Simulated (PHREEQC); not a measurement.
Solution A (150 mmol/kgw NaHCO3 and 14 mmol/kgw Na2HPO4) is mixed with solution B (4.8 mmol/kgw HF, 0.99 mmol/kgw NH4HF2, 0.13 mmol/kgw (NH4)2SiF6 and 18 mmol/kgw H2SO4) at 25 °C; shares are by mass of water, 1 kg in all. O2 is buffered at 0.21 atm. CO2 from the air is kept out. Only these solids could form: SiO2(a), Mirabilite, Nahcolite, Natron.

The series has 11 steps of share of solution B, from 0 to 1.

The numbers come from PHREEQC with the ion-association model, wateq4f.dat.

**Question.** Between which two steps does the pH jump most, and from what to what?

**Answer.** Between share of solution B = 0.7 and 0.8: from 6.11 to 3.95.

H3PO4, which wateq4f.dat lacks, is added to it with the constant of phreeqc.dat. SiF6-2 is the database's only silicon fluoride.
